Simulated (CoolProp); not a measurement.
A single-stage vapour-compression cycle with the fluid: evaporating at 219.15 K (dew point), condensing at 252.15 K (bubble point), superheat 10 K, subcooling 8 K, compressor efficiency 0.85, no pressure losses. The same conditions are run with several fluids, on thermodynamics alone (safety and materials aside).

Values from CoolProp's reference Helmholtz-energy equation of state of each fluid (isobutene: Lemmon 2005; nitrous oxide: Lemmon 2006; R407C: Lemmon 2003; hydrogen chloride: Thol 2018; C3F8 (R218): Lemmon 2006; CHF3 (R23): Penoncello 2003). Blends and air are pseudo-pure fits.

```json
[
 {"fluid": "isobutene", "cooling COP": "5.27", "pressure ratio": "5.60", "discharge temperature (K)": "283.2", "refrigerating effect (kJ/kg)": "___", "volumetric capacity (kJ/m³)": "118"},
 {"fluid": "nitrous oxide", "cooling COP": "4.79", "pressure ratio": "3.16", "discharge temperature (K)": "___", "refrigerating effect (kJ/kg)": "___", "volumetric capacity (kJ/m³)": "4060"},
 {"fluid": "R407C", "cooling COP": "4.12", "pressure ratio": "6.75", "discharge temperature (K)": "304.3", "refrigerating effect (kJ/kg)": "227", "volumetric capacity (kJ/m³)": "416"},
 {"fluid": "hydrogen chloride", "cooling COP": "___", "pressure ratio": "___", "discharge temperature (K)": "330.7", "refrigerating effect (kJ/kg)": "373", "volumetric capacity (kJ/m³)": "3430"},
 {"fluid": "C3F8 (R218)", "cooling COP": "5.17", "pressure ratio": "___", "discharge temperature (K)": "258.5", "refrigerating effect (kJ/kg)": "93.8", "volumetric capacity (kJ/m³)": "410"},
 {"fluid": "CHF3 (R23)", "cooling COP": "4.84", "pressure ratio": "3.33", "discharge temperature (K)": "294.7", "refrigerating effect (kJ/kg)": "___", "volumetric capacity (kJ/m³)": "3060"}
]
```

### Question
Fill in the missing entries.

### Answer

- isobutene, refrigerating effect (kJ/kg): 394
- nitrous oxide, discharge temperature (K): 309.7
- nitrous oxide, refrigerating effect (kJ/kg): 295
- hydrogen chloride, cooling COP: 4.75
- hydrogen chloride, pressure ratio: 3.19
- C3F8 (R218), pressure ratio: 4.55
- CHF3 (R23), refrigerating effect (kJ/kg): 188
